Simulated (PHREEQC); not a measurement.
## Acid rinse or clean (model solution)

Make-up at 25 °C: 0.0015 mol HF, 0.00051 mol AlCl3, 6.5e-05 mol CuCl2 and 0.0011 mol Na2CO3 per kg of water. Closed to the air; pH follows from the charge balance.

Model: ion-association model, wateq4f.dat, run in PHREEQC.

Task: Give the saturation index SI = log(IAP/K) of Boehmite (AlOOH), Cu(OH)2 (Cu(OH)2), Malachite (Cu2(OH)2CO3), Nahcolite (NaHCO3), Gibbsite (Al(OH)3), Atacamite (Cu2(OH)3Cl), before anything precipitates. Which could form?

Result: Boehmite +2.09; Cu(OH)2 -0.22; Malachite +1.99; Nahcolite -5.35; Gibbsite +2.56; Atacamite +0.22. Supersaturated: Boehmite, Malachite, Gibbsite, Atacamite. (pH 6.48.)

Fluoro complexes past AlF4- and FeF3 are missing from the database.
